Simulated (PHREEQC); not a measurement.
PHREEQC input (ion-association model, wateq4f.dat):

```
SOLUTION 1
  temp 20
  units mmol/kgw
  pH 7 charge
  N(5) 66
  Ba 33
  Ca 0.01
  Cl 0.48
  Fe(3) 0.16
END
```

Output (species under 1e-10 mol/kgw left out):

```
Initial solution 1.

-----------------------------Solution composition------------------------------

	Elements           Molality       Moles

	Ba                3.300e-02   3.300e-02
	Ca                1.000e-05   1.000e-05
	Cl                4.800e-04   4.800e-04
	Fe(3)             1.600e-04   1.600e-04
	N(5)              6.600e-02   6.600e-02

----------------------------Description of solution----------------------------

                                       pH  =   3.781      Charge balance
                                       pe  =   4.000
                        Activity of water  =   0.998
                 Ionic strength (mol/kgw)  =   9.960e-02
                       Mass of water (kg)  =   1.000e+00
                 Total alkalinity (eq/kg)  =  -3.000e-04
                       Temperature (°C)  =  20.00
                  Electrical balance (eq)  =   2.867e-16
 Percent error, 100*(Cat-|An|)/(Cat+|An|)  =   0.00
                               Iterations  =   8
                                  Total H  = 1.110129e+02
                                  Total O  = 5.570444e+01

----------------------------Distribution of species----------------------------

                                               Log       Log       Log    mole V
   Species          Molality    Activity  Molality  Activity     Gamma  cm³/mol

   H+              2.003e-04   1.656e-04    -3.698    -3.781    -0.083      0.00
   H2O             5.551e+01   9.983e-01     1.744    -0.001     0.000     18.05
Ba            3.300e-02
   Ba+2            3.300e-02   1.252e-02    -1.481    -1.902    -0.421     (0)
Ca            1.000e-05
   Ca+2            1.000e-05   3.941e-06    -5.000    -5.404    -0.404     (0)
Cl            4.800e-04
   Cl-             4.800e-04   3.677e-04    -3.319    -3.434    -0.116     (0)
   FeCl+2          2.738e-08   1.039e-08    -7.563    -7.983    -0.421     (0)
Fe(3)         1.600e-04
   FeOH+2          8.360e-05   3.172e-05    -4.078    -4.499    -0.421     (0)
   Fe(OH)2+        6.611e-05   5.222e-05    -4.180    -4.282    -0.102     (0)
   Fe+3            6.098e-06   1.099e-06    -5.215    -5.959    -0.744     (0)
   Fe2(OH)2+4      1.673e-06   3.342e-08    -5.777    -7.476    -1.699     (0)
   Fe3(OH)4+5      2.636e-07   5.829e-10    -6.579    -9.234    -2.655     (0)
   Fe(OH)3         3.176e-08   3.249e-08    -7.498    -7.488     0.010     (0)
   FeCl+2          2.738e-08   1.039e-08    -7.563    -7.983    -0.421     (0)
N(5)          6.600e-02
   NO3-            6.600e-02   4.986e-02    -1.180    -1.302    -0.122     (0)

------------------------------Saturation indices-------------------------------

  Phase               SI** log IAP   log K(293 K,   1 atm)

  Fe(OH)2.7Cl.3     6.26      3.22   -3.04  Fe(OH)2.7Cl0.3
  Fe(OH)3(a)        0.49      5.38    4.89  Fe(OH)3
  Goethite          6.20      5.38   -0.82  FeOOH
  H2(g)           -15.56    -18.69   -3.13  H2
  H2O(g)           -1.64     -0.00    1.64  H2O
  Hematite         14.39     10.77   -3.62  Fe2O3
  Maghemite         4.38     10.77    6.39  Fe2O3
  O2(g)           -53.79    -56.64   -2.85  O2
  Portlandite     -21.03      2.16   23.19  Ca(OH)2

**For a gas, SI = log10(fugacity). Fugacity = pressure * phi / 1 atm.
  For ideal gases, phi = 1.
```

This is a speciation only: nothing precipitates in the calculation. Examples of supersaturated solids here: Fe(OH)3(a), Hematite (slow to form). Others may be too. Rows of some solids may be left out of the saturation table. The pe isn't typed and stays at its default of 4, so the indices of metals, sulfur and redox gases mean little.
